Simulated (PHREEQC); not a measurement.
# Geothermal or formation water: an equilibrium model

Model water analysis in mmol/kgw, 75 °C, pH 6.24, pe 9.7:

```json
[
 {"constituent": "Na", "mmol/kgw": "192"},
 {"constituent": "K", "mmol/kgw": "2.54"},
 {"constituent": "Ca", "mmol/kgw": "0.0912"},
 {"constituent": "Mg", "mmol/kgw": "1.69"},
 {"constituent": "Cl", "mmol/kgw": "183"},
 {"constituent": "S(6)", "mmol/kgw": "6.08"},
 {"constituent": "Alkalinity (meq/kgw)", "mmol/kgw": "5.64"},
 {"constituent": "Br", "mmol/kgw": "3.53"},
 {"constituent": "Ba", "mmol/kgw": "0.02"}
]
```

Valence states are taken as typed.

The numbers come from PHREEQC with the ion-association model, wateq4f.dat.

This is a speciation only: nothing precipitates in the calculation.

Q: Estimate the activity of water, charge-balance error.

A: activity of water 0.993; charge-balance error -1.6 %.

Q: In which forms is K present?

A: K+ 98 %, KSO4- 1.5 % of the K.

Examples of supersaturated solids here: Barite. Others may be too. Constants without temperature data keep their 25 °C values here.
